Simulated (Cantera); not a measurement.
# Reactions in the system Cl-H-Ti

Standard-state values (1 bar) from the NASA 1993 polynomials, evaluated with Cantera. Values are per mole of reaction as written; species without (g) are pure solids or liquids, kept so even where they would boil at 1 bar.

TiCl₂ + 2 H(g) ⇌ 2 HCl(g) + Ti

| T (K) | ΔH° (kJ) | ΔS° (J/K) | ΔG° (kJ) | log10 K |
|---|---|---|---|---|
| 425 | -108.9 | 77.4 | -141.7 | 17.42 |
| 575 | -113.6 | 67.8 | -152.6 | 13.86 |
| 725 | -118.5 | 60.3 | -162.2 | 11.68 |
| 875 | -123.4 | 54.2 | -170.8 | 10.19 |
| 1025 | -128.1 | 49.1 | -178.5 | 9.10 |
